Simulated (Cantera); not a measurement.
A perfectly stirred reactor is fed with 2.79 % C₂H₆, 14.8 % O₂, 82.4 % N₂, at 3750 Torr; it is adiabatic with a 800 K inlet, and is followed from long to short residence time, starting on the burning branch (τ in s: 0.034, 0.017, 0.0081, 0.0039, 0.0019, 0.00091, 0.00044, 0.00021, 0.0001, 5e-05).

Computed with Cantera and GRI-Mech 3.0 (53 species, 325 reactions).

x: mole fraction; the columns are a selection and need not sum to one.

```csv
τ (s),T (K),x C₂H₆,x O₂,x H,x CH₂,x O
0.034,1874,9.29e-7,0.0495,7.19e-6,[?],7.17e-5
0.017,1872,1.58e-6,0.0496,1.28e-5,[?],0.000104
0.0081,1868,2.71e-6,0.0497,2.45e-5,[?],0.000160
0.0039,1862,4.56e-6,0.0498,4.69e-5,[?],0.000244
0.0019,1853,7.57e-6,0.0501,8.78e-5,[?],0.000367
0.00091,1840,1.28e-5,0.0507,0.000162,[?],0.000544
0.00044,1820,2.19e-5,0.0516,0.000283,[?],0.000769
0.00021,1789,3.98e-5,0.0532,0.000463,[?],0.00102
0.00010,1740,8.26e-5,0.0563,0.000668,[?],0.00116
5.0e-5,800,0.0279,0.148,<1e-12,<1e-12,<1e-12
```

Q: Some entries are withheld; supply them.

A: 
- 0.034, x CH₂: 1.82e-8
- 0.017, x CH₂: 3.31e-8
- 0.0081, x CH₂: 6.29e-8
- 0.0039, x CH₂: 1.19e-7
- 0.0019, x CH₂: 2.24e-7
- 0.00091, x CH₂: 4.31e-7
- 0.00044, x CH₂: 8.14e-7
- 0.00021, x CH₂: 1.53e-6
- 0.00010, x CH₂: 2.90e-6
